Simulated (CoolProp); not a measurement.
The fluid at 293.15 K and 0.00877 MPa is throttled through a valve to 0.00439 MPa with no heat exchange. The same conditions are run with several fluids, on thermodynamics alone (safety and materials aside).

Computed with CoolProp (reference Helmholtz-energy equation of state of each fluid (acetone: Lemmon 2006; R365MFC: Lemmon 2016; dimethyl ether: Wu 2011; R245fa: Akasaka 2015; neopentane: Lemmon 2006)).

| fluid | temperature change (K) | final density (kg/m³) |
|---|---|---|
| acetone | ___ | ___ |
| R365MFC | -0.2 | 0.267 |
| dimethyl ether | -0.1 | 0.0831 |
| R245fa | -0.1 | 0.242 |
| neopentane | -0.1 | ___ |

Q: Complete the blanks.

A: 
- acetone, temperature change (K): -0.7
- acetone, final density (kg/m³): 0.105
- neopentane, final density (kg/m³): 0.130
